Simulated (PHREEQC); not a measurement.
PHREEQC input (ion-association model, wateq4f.dat):

```
SOLUTION_SPECIES
  PO4-3 + 3H+ = H3PO4  # constants of phreeqc.dat
    -log_k 21.721
    -delta_h -10.1 kJ
SOLUTION 1
  temp 25
  units mol/kgw
  pH 7 charge
  P 0.273
  Na 0.27
  K 0.006
END
```

Output (species under 1e-10 mol/kgw left out):

```
Initial solution 1.

-----------------------------Solution composition------------------------------

	Elements           Molality       Moles

	K                 6.000e-03   6.000e-03
	Na                2.700e-01   2.700e-01
	P                 2.730e-01   2.730e-01

----------------------------Description of solution----------------------------

                                       pH  =   4.817      Charge balance
                                       pe  =   4.000
                        Activity of water  =   0.991
                 Ionic strength (mol/kgw)  =   2.786e-01
                       Mass of water (kg)  =   1.000e+00
                 Total alkalinity (eq/kg)  =   3.000e-03
                       Temperature (°C)  =  25.00
                  Electrical balance (eq)  =   3.401e-14
 Percent error, 100*(Cat-|An|)/(Cat+|An|)  =   0.00
                               Iterations  =  12
                                  Total H  = 1.115554e+02
                                  Total O  = 5.659822e+01

----------------------------Distribution of species----------------------------

                                               Log       Log       Log    mole V
   Species          Molality    Activity  Molality  Activity     Gamma  cm³/mol

   H+              1.942e-05   1.525e-05    -4.712    -4.817    -0.105      0.00
   OH-             9.566e-10   6.504e-10    -9.019    -9.187    -0.168     (0)
   H2O             5.551e+01   9.907e-01     1.744    -0.004     0.000     18.07
K             6.000e-03
   K+              5.991e-03   4.113e-03    -2.222    -2.386    -0.163     (0)
   KHPO4-          8.789e-06   6.381e-06    -5.056    -5.195    -0.139     (0)
Na            2.700e-01
   Na+             2.696e-01   1.962e-01    -0.569    -0.707    -0.138     (0)
   NaHPO4-         4.192e-04   3.044e-04    -3.378    -3.517    -0.139     (0)
P             2.730e-01
   H2PO4-          2.692e-01   1.954e-01    -0.570    -0.709    -0.139     (0)
   HPO4-2          3.003e-03   7.957e-04    -2.522    -3.099    -0.577     (0)
   NaHPO4-         4.192e-04   3.044e-04    -3.378    -3.517    -0.139     (0)
   H3PO4           4.115e-04   4.387e-04    -3.386    -3.358     0.028     (0)
   KHPO4-          8.789e-06   6.381e-06    -5.056    -5.195    -0.139     (0)
   PO4-3           4.670e-10   2.353e-11    -9.331   -10.628    -1.298     (0)

------------------------------Saturation indices-------------------------------

  Phase               SI** log IAP   log K(298 K,   1 atm)

  H2(g)           -17.63    -20.78   -3.15  H2
  H2O(g)           -1.51     -0.00    1.51  H2O
  O2(g)           -47.93    -50.82   -2.89  O2

**For a gas, SI = log10(fugacity). Fugacity = pressure * phi / 1 atm.
  For ideal gases, phi = 1.
```

No solid was allowed to form. H3PO4, which wateq4f.dat lacks, is added to it with the constant of phreeqc.dat. Rows of some solids may be left out of the saturation table. The pe isn't typed and stays at its default of 4, so the indices of metals, sulfur and redox gases mean little.
